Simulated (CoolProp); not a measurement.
A single-stage vapour-compression cycle with 1-butene: evaporating at 322.15 K (dew point), condensing at 377.15 K (bubble point), superheat 0 K, subcooling 2 K, compressor efficiency 0.75, no pressure losses. Each further row changes one setting.

Computed with CoolProp (reference Helmholtz-energy equation of state, Lemmon 2005). It is a short technical equation, of lower accuracy than the large ones.

```tsv
case	cooling COP	pressure ratio	discharge temperature (K)	refrigerating effect (kJ/kg)	volumetric capacity (kJ/m³)
as stated	2.98	3.32	380.1	190	2680
evaporating temperature 327.15 K	3.43	2.93	379.7	196	3130
condensing temperature 372.15 K	3.46	3.02	374.9	205	2880
subcooling 7 K	3.21	3.32	380.1	205	2890
superheat 10 K	3.08	3.32	389.1	209	2800
compressor efficiency 0.65	2.58	3.32	384.0	190	2680
```
